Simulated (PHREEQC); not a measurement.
Part of a PHREEQC output (ion-association model, wateq4f.dat) (species under 1e-09 mol/kgw left out):

```
Initial solution 1.

-----------------------------Solution composition------------------------------

	Elements           Molality       Moles

	Al                3.300e-05   3.300e-05
	C(4)              1.352e-05   1.352e-05  Equilibrium with CO2(g)
	Cl                4.790e-04   4.790e-04
	Mg                1.900e-04   1.900e-04
	S(6)              3.900e-03   3.900e-03

----------------------------Description of solution----------------------------

                                       pH  =   2.217      Charge balance
                                       pe  =   4.000
                        Activity of water  =   1.000
                 Ionic strength (mol/kgw)  =   9.820e-03
                       Mass of water (kg)  =   1.000e+00
                 Total alkalinity (eq/kg)  =  -7.800e-03
                       Total CO2 (mol/kg)  =   1.352e-05
                       Temperature (°C)  =  25.00
                  Electrical balance (eq)  =   8.431e-16
 Percent error, 100*(Cat-|An|)/(Cat+|An|)  =   0.00
                               Iterations  =  13
                                  Total H  = 1.110202e+02
                                  Total O  = 5.552184e+01

----------------------------Distribution of species----------------------------

                                               Log       Log       Log    mole V
   Species          Molality    Activity  Molality  Activity     Gamma  cm³/mol

   H+              6.635e-03   6.064e-03    -2.178    -2.217    -0.039      0.00
   H2O             5.551e+01   9.998e-01     1.744    -0.000     0.000     18.07
Al            3.300e-05
   AlSO4+          2.328e-05   2.104e-05    -4.633    -4.677    -0.044     (0)
   Al+3            8.375e-06   3.726e-06    -5.077    -5.429    -0.352     (0)
   Al(SO4)2-       1.315e-06   1.188e-06    -5.881    -5.925    -0.044     (0)
   AlHSO4+2        1.704e-08   1.131e-08    -7.769    -7.947    -0.178     (0)
   AlOH+2          9.066e-09   6.102e-09    -8.043    -8.215    -0.172     (0)
C(4)          1.352e-05
   CO2             1.352e-05   1.355e-05    -4.869    -4.868     0.001     (0)
   HCO3-           1.097e-09   9.940e-10    -8.960    -9.003    -0.043     (0)
Cl            4.790e-04
   Cl-             4.790e-04   4.316e-04    -3.320    -3.365    -0.045     (0)
Mg            1.900e-04
   Mg+2            1.481e-04   1.003e-04    -3.829    -3.999    -0.170     (0)
   MgSO4           4.187e-05   4.197e-05    -4.378    -4.377     0.001     (0)
S(6)          3.900e-03
   SO4-2           2.667e-03   1.786e-03    -2.574    -2.748    -0.174     (0)
   HSO4-           1.165e-03   1.053e-03    -2.934    -2.978    -0.044     (0)
   MgSO4           4.187e-05   4.197e-05    -4.378    -4.377     0.001     (0)
   AlSO4+          2.328e-05   2.104e-05    -4.633    -4.677    -0.044     (0)
   Al(SO4)2-       1.315e-06   1.188e-06    -5.881    -5.925    -0.044     (0)
   AlHSO4+2        1.704e-08   1.131e-08    -7.769    -7.947    -0.178     (0)

------------------------------Saturation indices-------------------------------

  Phase               SI** log IAP   log K(298 K,   1 atm)

  Al(OH)3(a)       -9.58      1.22   10.80  Al(OH)3
  Basaluminite    -24.99     -2.29   22.70  Al4(OH)10SO4
  Boehmite         -7.36      1.22    8.58  AlOOH
  Brucite         -16.40      0.44   16.84  Mg(OH)2
  CO2(g)           -3.40     -4.87   -1.47  CO2
  Diaspore         -5.66      1.22    6.88  AlOOH
  Epsomite         -4.61     -6.75   -2.14  MgSO4:7H2O
  Gibbsite         -6.89      1.22    8.11  Al(OH)3
  H2(g)           -12.43    -15.58   -3.15  H2
  H2O(g)           -1.51     -0.00    1.51  H2O
  Jurbanite        -2.73     -5.96   -3.23  AlOHSO4
  Magnesite       -13.08    -21.11   -8.03  MgCO3
  O2(g)           -58.32    -61.21   -2.89  O2

**For a gas, SI = log10(fugacity). Fugacity = pressure * phi / 1 atm.
  For ideal gases, phi = 1.
```

### Question
What share of the S does its main species hold, and what mean charge does dissolved S carry?

### Answer
SO4-2 holds 68 % of the S; over all its species the charge per S is -1.66.

Precipitation was switched off in this run. Rows of some solids may be left out of the saturation table. The pe isn't typed and stays at its default of 4, so the indices of metals, sulfur and redox gases mean little.
